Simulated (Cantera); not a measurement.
Standard-state values (1 bar) from the NASA 1993 polynomials, evaluated with Cantera. Values are per mole of reaction as written; species without (g) are pure solids or liquids, kept so even where they would boil at 1 bar.

H2(g) + 2 TiCl3(g) ⇌ 2 TiCl2 + 2 HCl(g), with ΔH° = -136.9 kJ and ΔS° = -215.8 J/K at 300 K.

Problem. How far is the shortcut ΔG° ≈ ΔH°(300 K) − T·ΔS°(300 K) from the full temperature-dependent value at 948, 998, 1048, 1098, 1148, 1198, 1248, 1298 K?

Solution. 
```
T (K)  shortcut (kJ)  full (kJ)  difference (kJ)  difference in log10 K
-----  -------------  ---------  ---------------  ---------------------
948             67.7       58.7              9.1                  -0.50
998             78.5       68.1             10.4                  -0.54
1048            89.3       77.6             11.7                  -0.58
1098           100.1       86.9             13.2                  -0.63
1148           110.9       96.1             14.8                  -0.67
1198           121.7      105.3             16.4                  -0.72
1248           132.5      114.3             18.1                  -0.76
1298           143.2      123.3             20.0                  -0.80
```
The shortcut ignores the heat-capacity change of the reaction.
